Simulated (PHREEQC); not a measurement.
Predominance of Mn at 25 °C: total Mn 2e-05 mol/kgw, Br 0.00011, in an inert sodium salt; pH is set by adding NaOH or an inert acid, and the ionic strength runs from 0.010 to 0.15 mol/kgw over the map. No CO2 enters from the air. The second axis is pe, inside the stability field of water, with full redox equilibrium. The run lets Pyrochroite, Pyrolusite, Manganite, Hausmannite, Bixbyite precipitate or redissolve, and no other solid.  Each point names the form that holds most of the Mn.

The numbers come from PHREEQC with the ion-association model, wateq4f.dat.

**Question.** Which form predominates at each of these points? (1) pH 12, pe 6.5 (Eh 0.38 V); (2) pH 12, pe -10 (Eh -0.59 V); (3) pH 11, pe -1 (Eh -0.06 V).

**Answer.** (1) Pyrolusite (solid); (2) Pyrochroite (solid); (3) Hausmannite (solid).

Phases and species missing from the database can't appear, and slow reactions may keep a real system off this map.  Bromine and chlorine redox is not in the database.
